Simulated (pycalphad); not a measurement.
An equivalent pycalphad script:

```python
from pycalphad import Database, equilibrium, calculate, variables as v
import numpy as np
db = Database('COST507.tdb')
comps = ['MN', 'SI', 'VA']
phases = ['BCC_A2', 'CBCC_A12', 'CUB_A13', 'DIAMOND_A4', 'FCC_A1', 'LIQUID', 'MN11SI19', 'MN3SI', 'MN5SI3', 'MN6SI', 'MN9SI2', 'MNSI']
eq = equilibrium(db, comps, phases, {v.X('SI'): 0.4175, v.T: np.arange(2350, 499, -100), v.P: 101325, v.N: 1}, output=['HM', 'SM'])
```

All values are pycalphad results on the COST 507 light-alloy database (1999) (1 atm), not direct measurements. No gas phase is included, though pure Mn would boil below 2077 °C. The data set is of 1999 and partly superseded. Phase fractions are per mole of atoms. Diffusion is slow at the low end, where real alloys seldom reach equilibrium.

Results at three of the temperatures:

```
T = 1750.00 K, P = 101325 Pa, N = 1 mol of atoms
G = -129509 J/mol, H = 44757 J/mol, S = 99.58 J/(mol K)  (SER reference)
chemical potentials (J/mol): Mn -142507, Si -111375
phase             fraction      x(Mn)      x(Si)
LIQUID              1.0000     0.5825     0.4175
```

```
T = 1350.00 K, P = 101325 Pa, N = 1 mol of atoms
G = -94312 J/mol, H = 5296 J/mol, S = 73.78 J/(mol K)  (SER reference)
chemical potentials (J/mol): Mn -105959, Si -78063
phase             fraction      x(Mn)      x(Si)
MN5SI3              0.6600     0.6250     0.3750
MNSI                0.3400     0.5000     0.5000
```

```
T = 650.00 K, P = 101325 Pa, N = 1 mol of atoms
G = -49723 J/mol, H = -16327 J/mol, S = 51.38 J/(mol K)  (SER reference)
chemical potentials (J/mol): Mn -48227, Si -51809
phase             fraction      x(Mn)      x(Si)
MN5SI3              0.6600     0.6250     0.3750
MNSI                0.3400     0.5000     0.5000
```

Changes of the phase set, refined by bisection:

| T (°C) | phases above | phases below |
|---|---|---|
| 1263.8 | liquid | liquid + MN5SI3 |
| 1240.3 | liquid + MN5SI3 | MN5SI3 + MNSI |

Database names, with the compositions (at.%) that they take in these runs: MN5SI3: Mn 62 Si 38; MNSI: Mn 50 Si 50.
